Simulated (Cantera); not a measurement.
Reactions in the system Cr-N-O

Cantera with NASA thermochemical tables; ideal gases at 1 bar, condensed phases pure. Values are per mole of reaction as written; species without (g) are pure solids or liquids, kept so even where they would boil at 1 bar.

2 CrN + O₂(g) = Cr₂N + NO₂(g)

```json
[
 {"T (K)": "1023", "ΔH° (kJ)": "138.5", "ΔS° (J/K)": "14.0", "ΔG° (kJ)": "124.1", "log10 K": "-6.34"},
 {"T (K)": "1073", "ΔH° (kJ)": "138.6", "ΔS° (J/K)": "14.2", "ΔG° (kJ)": "123.4", "log10 K": "-6.01"},
 {"T (K)": "1123", "ΔH° (kJ)": "138.8", "ΔS° (J/K)": "14.4", "ΔG° (kJ)": "122.7", "log10 K": "-5.71"},
 {"T (K)": "1173", "ΔH° (kJ)": "139.1", "ΔS° (J/K)": "14.6", "ΔG° (kJ)": "122.0", "log10 K": "-5.43"},
 {"T (K)": "1223", "ΔH° (kJ)": "139.4", "ΔS° (J/K)": "14.9", "ΔG° (kJ)": "121.2", "log10 K": "-5.18"},
 {"T (K)": "1273", "ΔH° (kJ)": "139.8", "ΔS° (J/K)": "15.2", "ΔG° (kJ)": "120.5", "log10 K": "-4.94"},
 {"T (K)": "1323", "ΔH° (kJ)": "140.2", "ΔS° (J/K)": "15.5", "ΔG° (kJ)": "119.7", "log10 K": "-4.73"},
 {"T (K)": "1373", "ΔH° (kJ)": "140.6", "ΔS° (J/K)": "15.8", "ΔG° (kJ)": "118.9", "log10 K": "-4.52"},
 {"T (K)": "1423", "ΔH° (kJ)": "141.1", "ΔS° (J/K)": "16.1", "ΔG° (kJ)": "118.1", "log10 K": "-4.34"},
 {"T (K)": "1473", "ΔH° (kJ)": "141.6", "ΔS° (J/K)": "16.5", "ΔG° (kJ)": "117.3", "log10 K": "-4.16"},
 {"T (K)": "1523", "ΔH° (kJ)": "142.1", "ΔS° (J/K)": "16.9", "ΔG° (kJ)": "116.5", "log10 K": "-3.99"}
]
```

2 CrN + 3 O₂(g) = 2 CrO₃(g) + N₂(g)

```json
[
 {"T (K)": "1023", "ΔH° (kJ)": "-368.8", "ΔS° (J/K)": "1.2", "ΔG° (kJ)": "-370.0", "log10 K": "18.89"},
 {"T (K)": "1073", "ΔH° (kJ)": "-369.8", "ΔS° (J/K)": "0.2", "ΔG° (kJ)": "-370.1", "log10 K": "18.01"},
 {"T (K)": "1123", "ΔH° (kJ)": "-370.9", "ΔS° (J/K)": "-0.8", "ΔG° (kJ)": "-370.0", "log10 K": "17.21"},
 {"T (K)": "1173", "ΔH° (kJ)": "-372.0", "ΔS° (J/K)": "-1.7", "ΔG° (kJ)": "-370.0", "log10 K": "16.48"},
 {"T (K)": "1223", "ΔH° (kJ)": "-373.1", "ΔS° (J/K)": "-2.6", "ΔG° (kJ)": "-369.9", "log10 K": "15.80"},
 {"T (K)": "1273", "ΔH° (kJ)": "-374.2", "ΔS° (J/K)": "-3.5", "ΔG° (kJ)": "-369.7", "log10 K": "15.17"},
 {"T (K)": "1323", "ΔH° (kJ)": "-375.3", "ΔS° (J/K)": "-4.4", "ΔG° (kJ)": "-369.5", "log10 K": "14.59"},
 {"T (K)": "1373", "ΔH° (kJ)": "-376.5", "ΔS° (J/K)": "-5.3", "ΔG° (kJ)": "-369.3", "log10 K": "14.05"},
 {"T (K)": "1423", "ΔH° (kJ)": "-377.7", "ΔS° (J/K)": "-6.1", "ΔG° (kJ)": "-369.0", "log10 K": "13.54"},
 {"T (K)": "1473", "ΔH° (kJ)": "-379.0", "ΔS° (J/K)": "-7.0", "ΔG° (kJ)": "-368.7", "log10 K": "13.07"},
 {"T (K)": "1523", "ΔH° (kJ)": "-380.2", "ΔS° (J/K)": "-7.8", "ΔG° (kJ)": "-368.3", "log10 K": "12.63"}
]
```

2 CrN + O₃(g) = N₂(g) + Cr₂O₃

```csv
T (K),ΔH° (kJ),ΔS° (J/K),ΔG° (kJ),log10 K
1023,-1042.6,-41.6,-1000.0,51.06
1073,-1042.7,-41.7,-998.0,48.58
1123,-1042.8,-41.8,-995.9,46.32
1173,-1042.8,-41.8,-993.8,44.25
1223,-1042.9,-41.9,-991.7,42.35
1273,-1043.0,-42.0,-989.6,40.60
1323,-1043.1,-42.1,-987.5,38.99
1373,-1043.3,-42.1,-985.4,37.49
1423,-1043.4,-42.3,-983.3,36.09
1473,-1043.6,-42.4,-981.2,34.79
1523,-1043.8,-42.5,-979.0,33.58
```

Cr₂O₃ = 2 Cr + 3 O(g)

```json
[
 {"T (K)": "1023", "ΔH° (kJ)": "1881.6", "ΔS° (J/K)": "448.9", "ΔG° (kJ)": "1422.4", "log10 K": "-72.63"},
 {"T (K)": "1073", "ΔH° (kJ)": "1881.7", "ΔS° (J/K)": "448.9", "ΔG° (kJ)": "1400.0", "log10 K": "-68.15"},
 {"T (K)": "1123", "ΔH° (kJ)": "1881.7", "ΔS° (J/K)": "449.0", "ΔG° (kJ)": "1377.5", "log10 K": "-64.07"},
 {"T (K)": "1173", "ΔH° (kJ)": "1881.8", "ΔS° (J/K)": "449.1", "ΔG° (kJ)": "1355.1", "log10 K": "-60.34"},
 {"T (K)": "1223", "ΔH° (kJ)": "1882.0", "ΔS° (J/K)": "449.2", "ΔG° (kJ)": "1332.6", "log10 K": "-56.92"},
 {"T (K)": "1273", "ΔH° (kJ)": "1882.3", "ΔS° (J/K)": "449.4", "ΔG° (kJ)": "1310.2", "log10 K": "-53.76"},
 {"T (K)": "1323", "ΔH° (kJ)": "1882.6", "ΔS° (J/K)": "449.7", "ΔG° (kJ)": "1287.7", "log10 K": "-50.84"},
 {"T (K)": "1373", "ΔH° (kJ)": "1883.0", "ΔS° (J/K)": "450.0", "ΔG° (kJ)": "1265.2", "log10 K": "-48.13"},
 {"T (K)": "1423", "ΔH° (kJ)": "1883.5", "ΔS° (J/K)": "450.3", "ΔG° (kJ)": "1242.7", "log10 K": "-45.61"},
 {"T (K)": "1473", "ΔH° (kJ)": "1884.0", "ΔS° (J/K)": "450.7", "ΔG° (kJ)": "1220.2", "log10 K": "-43.27"},
 {"T (K)": "1523", "ΔH° (kJ)": "1884.7", "ΔS° (J/K)": "451.1", "ΔG° (kJ)": "1197.6", "log10 K": "-41.07"}
]
```
